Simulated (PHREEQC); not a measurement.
PHREEQC input (ion-association model, wateq4f.dat):

```
SOLUTION 1
  temp 79
  units mol/kgw
  pH 7 charge
  S(6) 0.12
  Ni 0.12
  Cl 0.001938
  Cu(2) 0.00094
  Na 5.8e-05
END
```

Output (species under 1e-08 mol/kgw left out):

```
Initial solution 1.

-----------------------------Solution composition------------------------------

	Elements           Molality       Moles

	Cl                1.938e-03   1.938e-03
	Cu(2)             9.400e-04   9.400e-04
	Na                5.800e-05   5.800e-05
	Ni                1.200e-01   1.200e-01
	S(6)              1.200e-01   1.200e-01

----------------------------Description of solution----------------------------

                                       pH  =   5.350      Charge balance
                                       pe  =   4.000
                        Activity of water  =   0.997
                 Ionic strength (mol/kgw)  =   2.398e-01
                       Mass of water (kg)  =   1.000e+00
                 Total alkalinity (eq/kg)  =   1.745e-12
                       Temperature (°C)  =  79.00
                  Electrical balance (eq)  =   1.102e-09
 Percent error, 100*(Cat-|An|)/(Cat+|An|)  =   0.00
                               Iterations  =  14
                                  Total H  = 1.110125e+02
                                  Total O  = 5.598626e+01

----------------------------Distribution of species----------------------------

                                               Log       Log       Log    mole V
   Species          Molality    Activity  Molality  Activity     Gamma  cm³/mol

   H+              5.782e-06   4.467e-06    -5.238    -5.350    -0.112      0.00
   OH-             7.837e-08   5.217e-08    -7.106    -7.283    -0.177     (0)
   H2O             5.551e+01   9.969e-01     1.744    -0.001     0.000     18.53
Cl            1.938e-03
   Cl-             1.864e-03   1.251e-03    -2.730    -2.903    -0.173     (0)
   NiCl+           6.825e-05   4.873e-05    -4.166    -4.312    -0.146     (0)
   CuCl+           5.727e-06   3.891e-06    -5.242    -5.410    -0.168     (0)
   NiCl2           2.095e-07   2.213e-07    -6.679    -6.655     0.024     (0)
Cu(2)         9.400e-04
   CuSO4           4.626e-04   4.889e-04    -3.335    -3.311     0.024     (0)
   Cu+2            4.473e-04   1.232e-04    -3.349    -3.909    -0.560     (0)
   Cu2(OH)2+2      1.192e-05   3.096e-06    -4.924    -5.509    -0.585     (0)
   CuCl+           5.727e-06   3.891e-06    -5.242    -5.410    -0.168     (0)
   CuOH+           4.047e-07   2.749e-07    -6.393    -6.561    -0.168     (0)
   Cu(OH)2         1.213e-07   1.282e-07    -6.916    -6.892     0.024     (0)
Na            5.800e-05
   Na+             5.300e-05   3.753e-05    -4.276    -4.426    -0.150     (0)
   NaSO4-          5.002e-06   3.563e-06    -5.301    -5.448    -0.147     (0)
Ni            1.200e-01
   NiSO4           6.011e-02   6.352e-02    -1.221    -1.197     0.024     (0)
   Ni+2            5.968e-02   1.551e-02    -1.224    -1.809    -0.585     (0)
   Ni(SO4)2-2      1.256e-04   3.263e-05    -3.901    -4.486    -0.585     (0)
   NiCl+           6.825e-05   4.873e-05    -4.166    -4.312    -0.146     (0)
   NiOH+           1.665e-05   1.189e-05    -4.778    -4.925    -0.146     (0)
   NiCl2           2.095e-07   2.213e-07    -6.679    -6.655     0.024     (0)
S(6)          1.200e-01
   NiSO4           6.011e-02   6.352e-02    -1.221    -1.197     0.024     (0)
   SO4-2           5.914e-02   1.418e-02    -1.228    -1.848    -0.620     (0)
   CuSO4           4.626e-04   4.889e-04    -3.335    -3.311     0.024     (0)
   Ni(SO4)2-2      1.256e-04   3.263e-05    -3.901    -4.486    -0.585     (0)
   HSO4-           3.543e-05   2.452e-05    -4.451    -4.611    -0.160     (0)
   NaSO4-          5.002e-06   3.563e-06    -5.301    -5.448    -0.147     (0)

------------------------------Saturation indices-------------------------------

  Phase               SI** log IAP   log K(352 K,   1 atm)

  Antlerite        -0.47      7.82    8.29  Cu3(OH)4SO4
  Atacamite         0.09      5.32    5.24  Cu2(OH)3Cl
  Brochantite      -0.73     14.61   15.34  Cu4(OH)6SO4
  Bunsenite        -0.87      8.89    9.76  NiO
  Chalcanthite     -3.29     -5.76   -2.48  CuSO4:5H2O
  Cu(OH)2          -0.14      6.79    6.93  Cu(OH)2
  CuOCuSO4         -6.50      1.03    7.53  CuO:CuSO4
  CuSO4            -6.73     -5.76    0.97  CuSO4
  H2(g)           -18.70    -22.05   -3.35  H2
  H2O(g)           -0.33     -0.00    0.33  H2O
  Halite           -9.01     -7.33    1.69  NaCl
  Langite           2.27     14.60   12.34  Cu4(OH)6SO4:H2O
  Melanothallite  -12.06     -9.71    2.35  CuCl2
  Mirabilite      -11.73    -10.71    1.02  Na2SO4:10H2O
  Morenosite       -1.64     -3.67   -2.03  NiSO4:7H2O
  Ni(OH)2          -5.33      8.89   14.22  Ni(OH)2
  Ni4(OH)6SO4      -8.99     23.01   32.00  Ni4(OH)6SO4
  O2(g)           -30.43    -33.53   -3.10  O2
  Retgersite       -1.75     -3.67   -1.92  NiSO4:6H2O
  Tenorite          0.88      6.79    5.91  CuO
  Thenardite      -10.46    -10.70   -0.24  Na2SO4

**For a gas, SI = log10(fugacity). Fugacity = pressure * phi / 1 atm.
  For ideal gases, phi = 1.
```

No solid was allowed to form. The solution is supersaturated, for example in Atacamite, Tenorite (slow to form), so a real one may precipitate; this is no full list. Constants without temperature data keep their 25 °C values here. Rows of some solids may be left out of the saturation table. The pe isn't typed and stays at its default of 4, so the indices of metals, sulfur and redox gases mean little. Solids whose constants lack an enthalpy keep their 25 °C log K in the table.
